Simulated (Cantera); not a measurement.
A Cantera script and what it prints.

```python
import numpy as np
import cantera as ct

gas_names = """
    O2 N2
""".split()
cond_names = """
    Cr(cr) CrN(s) Cr2N(s) Cr2O3(s)
""".split()


# ... load() reads the species with a 1 bar reference pressure and builds the phases ...
species = {s.name: s for s in load("nasa_gas.yaml", gas_names) + load("nasa_condensed.yaml", cond_names)}
T = 1125
g = {n: (s.thermo.h(T) - T * s.thermo.s(T)) / (ct.gas_constant * T * np.log(10)) for n, s in species.items()}
valid = cond_names  # the entries whose range holds T


def stable(la, lb):
    # potentials (over RT ln 10) of the two non-metals from log10 p(O2) and log10 p(N2) in bar
    mu = {}
    mu["O"] = (g["O2"] + la) / 2
    mu["N"] = (g["N2"] + lb) / 2
    cost = {}
    for n in valid:
        c = species[n].composition
        cost[n] = (g[n] - sum(c.get(e, 0) * m for e, m in mu.items())) / c["Cr"]
    return min(cost, key=cost.get)


results = []
for lb in [0, -1.1, -2.2, -3.3, -4.4, -5.5, -6.6, -7.7, -8.8, -9.9, -11]:
    row = [stable(la, lb) for la in [-38, -35.8, -33.7, -31.5, -29.3, -27.2, -25, -22.8, -20.7, -18.5, -16.3, -14.2, -12, -9.8, -7.7, -5.5, -3.3, -1.2, 1]]
    results.append(row)
    print(f"{lb:6.1f}  " + " ".join(f"{valid.index(n):x}" for n in row))
print("key: " + ", ".join(f"{i:x} {n}" for i, n in enumerate(valid)))
```

It prints:

```
   0.0  1 1 1 1 1 1 1 3 3 3 3 3 3 3 3 3 3 3 3
  -1.1  1 1 1 1 1 1 1 3 3 3 3 3 3 3 3 3 3 3 3
  -2.2  2 2 2 2 2 2 3 3 3 3 3 3 3 3 3 3 3 3 3
  -3.3  2 2 2 2 2 2 3 3 3 3 3 3 3 3 3 3 3 3 3
  -4.4  0 0 0 0 0 0 3 3 3 3 3 3 3 3 3 3 3 3 3
  -5.5  0 0 0 0 0 0 3 3 3 3 3 3 3 3 3 3 3 3 3
  -6.6  0 0 0 0 0 0 3 3 3 3 3 3 3 3 3 3 3 3 3
  -7.7  0 0 0 0 0 0 3 3 3 3 3 3 3 3 3 3 3 3 3
  -8.8  0 0 0 0 0 0 3 3 3 3 3 3 3 3 3 3 3 3 3
  -9.9  0 0 0 0 0 0 3 3 3 3 3 3 3 3 3 3 3 3 3
 -11.0  0 0 0 0 0 0 3 3 3 3 3 3 3 3 3 3 3 3 3
key: 0 Cr(cr), 1 CrN(s), 2 Cr2N(s), 3 Cr2O3(s)
```

Source: NASA polynomial tables (part measured, part estimated), evaluated in Cantera.
